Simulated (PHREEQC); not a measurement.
Copper plating or etch bath: an equilibrium model

Dissolve 49 mmol/kgw Cu(BF4)2, 0.2 mmol/kgw H2SO4 and 2.1 mmol/kgw NaCl at 20 °C. Closed to the air; pH follows from the charge balance.

Model: ion-association model, wateq4f.dat, run in PHREEQC.

Task: Give the saturation index SI = log(IAP/K) of CuF2:2H2O (CuF2:2H2O), Cu(OH)2 (Cu(OH)2), Tenorite (CuO), before anything precipitates. Which could form?

Result: CuF2:2H2O -2.62; Cu(OH)2 -5.35; Tenorite -4.33. All of them are undersaturated. (pH 2.62.)

Real BF4- forms and hydrolyses slowly; the run takes it at equilibrium.
